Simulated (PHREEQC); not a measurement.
PHREEQC input (ion-association model, phreeqc.dat):

```
SOLUTION 1
  temp 20
  units mol/kgw
  pH 7 charge
  F 0.11723
  N(-3) 0.00013
  Si 0.019
END
```

Output:

```
Initial solution 1.

-----------------------------Solution composition------------------------------

	Elements           Molality       Moles

	F                 1.172e-01   1.172e-01
	N(-3)             1.300e-04   1.300e-04
	Si                1.900e-02   1.900e-02

----------------------------Description of solution----------------------------

                                       pH  =   1.501      Charge balance
                                       pe  =   4.000
    Specific Conductance (µS/cm,  20°C)  = 9994
                        Density (g/cm³)  =   1.00014
                               Volume (L)  =   1.00270
                        Activity of water  =   0.999
                 Ionic strength (mol/kgw)  =   5.574e-02
                       Mass of water (kg)  =   1.000e+00
                 Total alkalinity (eq/kg)  =  -1.171e-01
                       Temperature (°C)  =  20.00
                  Electrical balance (eq)  =   8.551e-12
 Percent error, 100*(Cat-|An|)/(Cat+|An|)  =   0.00
                               Iterations  =  13
                                  Total H  = 1.110579e+02
                                  Total O  = 5.550814e+01

----------------------------Distribution of species----------------------------

                                               Log       Log       Log    mole V
   Species          Molality    Activity  Molality  Activity     Gamma  cm³/mol

   H+              3.709e-02   3.154e-02    -1.431    -1.501    -0.070      0.00
   OH-             2.692e-13   2.168e-13   -12.570   -12.664    -0.094     -4.09
   H2O             5.551e+01   9.989e-01     1.744    -0.000     0.000     18.05
F             1.172e-01
   SiF6-2          1.852e-02   8.380e-03    -1.732    -2.077    -0.344     42.96
   HF              5.932e-03   6.009e-03    -2.227    -2.221     0.006     12.26
   F-              1.724e-04   1.389e-04    -3.763    -3.857    -0.094     -1.20
   HF2-            3.761e-06   3.070e-06    -5.425    -5.513    -0.088     21.99
H(0)          1.462e-14
   H2              7.312e-15   7.407e-15   -14.136   -14.130     0.006     28.61
N(-3)         1.300e-04
   NH4+            1.300e-04   1.033e-04    -3.886    -3.986    -0.100     17.95
   NH3             1.286e-12   1.302e-12   -11.891   -11.885     0.006     24.19
O(0)          0.000e+00
   O2              0.000e+00   0.000e+00   -65.767   -65.761     0.006     29.98
Si            1.900e-02
   SiF6-2          1.852e-02   8.380e-03    -1.732    -2.077    -0.344     42.96
   H4SiO4          4.803e-04   4.865e-04    -3.318    -3.313     0.006     52.53
   H3SiO4-         2.345e-12   1.901e-12   -11.630   -11.721    -0.091     28.02
   H2SiO4-2        6.367e-24   2.931e-24   -23.196   -23.533    -0.337     (0)

------------------------------Saturation indices-------------------------------

  Phase               SI** log IAP   log K(293 K,   1 atm)

  Chalcedony        0.30     -3.31   -3.61  SiO2
  H2(g)           -11.04    -14.13   -3.09  H2
  H2O(g)           -1.63     -0.00    1.63  H2O
  NH3(g)          -13.79    -11.89    1.90  NH3
  O2(g)           -62.91    -65.76   -2.85  O2
  Quartz            0.74     -3.31   -4.06  SiO2
  SiO2(a)          -0.56     -3.31   -2.75  SiO2

**For a gas, SI = log10(fugacity). Fugacity = pressure * phi / 1 atm.
  For ideal gases, phi = 1.
```

Precipitation was switched off in this run. Saturation is exceeded, for instance for Quartz (slow to form), Chalcedony (slow to form); the values hold only as long as no solid forms. SiF6-2 is the database's only silicon fluoride. Rows of some solids may be left out of the saturation table. The pe isn't typed and stays at its default of 4, so the indices of metals, sulfur and redox gases mean little. The printed conductance leaves out ions that have no diffusion coefficient in the database.
